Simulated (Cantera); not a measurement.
Input (Python, Cantera) and output of one run.

```python
import numpy as np
import cantera as ct

gas_names = """
    O2 F O CL
""".split()
cond_names = """
    SrO(s) SrO(L) Sr(a) Sr(b) Sr(L) SrF2(s) SrF2(L) SrCL2(a) SrCL2(b) SrCL2(L)
""".split()


def load(file, names, dense=False):
    # The tables refer to 1 bar. Condensed volumes are neglected.
    table = {s.name: s for s in ct.Species.list_from_file(file)}
    out = []
    for n in names:
        d = dict(table[n].input_data)
        d["thermo"] = dict(d["thermo"], **{"reference-pressure": 1e5})
        if dense:
            d["equation-of-state"] = {"model": "constant-volume", "density": "1e6 g/cm^3"}
        out.append(ct.Species.from_dict(d))
    return out


species = {s.name: s for s in load("nasa_gas.yaml", gas_names) + load("nasa_condensed.yaml", cond_names)}
# Each term lists the table entries of one substance; the one whose range holds T is used.
reactions = {
    '2 SrO = O2(g) + 2 Sr':
        [(-2, ['SrO(s)', 'SrO(L)']), (1, ['O2']), (2, ['Sr(a)', 'Sr(b)', 'Sr(L)'])],
    '2 F(g) + Sr = SrF2':
        [(-2, ['F']), (-1, ['Sr(a)', 'Sr(b)', 'Sr(L)']), (1, ['SrF2(s)', 'SrF2(L)'])],
    'O(g) + SrCl2 = SrO + 2 Cl(g)':
        [(-1, ['O']), (-1, ['SrCL2(a)', 'SrCL2(b)', 'SrCL2(L)']), (1, ['SrO(s)', 'SrO(L)']), (2, ['CL'])],
}


def pick(names, T):
    return next(species[n] for n in names if species[n].thermo.min_temp <= T <= species[n].thermo.max_temp)


results = []
for label, terms in reactions.items():
    print(label)
    print("     T/K   dH/kJ  dS/(J/K)   dG/kJ   log10 K")
    for T in [350, 425, 500, 575, 650, 725, 800, 875]:
        used = [(nu, pick(names, T)) for nu, names in terms]
        dH = sum(nu * s.thermo.h(T) for nu, s in used) / 1e6
        dS = sum(nu * s.thermo.s(T) for nu, s in used) / 1e3
        dG = dH - T * dS / 1e3
        logK = -dG * 1e6 / (ct.gas_constant * T * np.log(10))
        results.append((label, T, dH, dS, dG, logK, [s.name for _, s in used]))
        print(f"{T:8g} {dH:8.1f} {dS:8.1f} {dG:8.1f} {logK:8.2f}")
```

It prints:

```
2 SrO = O2(g) + 2 Sr
     T/K   dH/kJ  dS/(J/K)   dG/kJ   log10 K
     350   1183.6    202.7   1112.7  -166.06
     425   1182.8    200.6   1097.6  -134.89
     500   1181.9    198.6   1082.6  -113.10
     575   1180.9    196.8   1067.8   -97.00
     650   1179.9    195.2   1053.1   -84.62
     725   1178.9    193.7   1038.5   -74.82
     800   1177.9    192.4   1024.0   -66.86
     875   1178.5    193.1   1009.5   -60.26
2 F(g) + Sr = SrF2
     T/K   dH/kJ  dS/(J/K)   dG/kJ   log10 K
     350  -1376.2   -290.3  -1274.6   190.22
     425  -1376.1   -290.1  -1252.8   153.98
     500  -1375.9   -289.6  -1231.1   128.61
     575  -1375.6   -289.0  -1209.4   109.86
     650  -1375.1   -288.3  -1187.7    95.45
     725  -1374.7   -287.6  -1166.1    84.02
     800  -1374.2   -287.0  -1144.6    74.73
     875  -1374.5   -287.3  -1123.0    67.04
O(g) + SrCl2 = SrO + 2 Cl(g)
     T/K   dH/kJ  dS/(J/K)   dG/kJ   log10 K
     350    229.8    108.8    191.8   -28.62
     425    229.3    107.4    183.7   -22.57
     500    228.8    106.3    175.7   -18.35
     575    228.3    105.3    167.7   -15.24
     650    227.7    104.4    159.9   -12.85
     725    227.1    103.5    152.1   -10.96
     800    226.3    102.4    144.3    -9.42
     875    225.2    101.2    136.7    -8.16
```

Source: NASA polynomial tables (part measured, part estimated), evaluated in Cantera. Condensed species are held in their standard states even where they would react or evaporate.
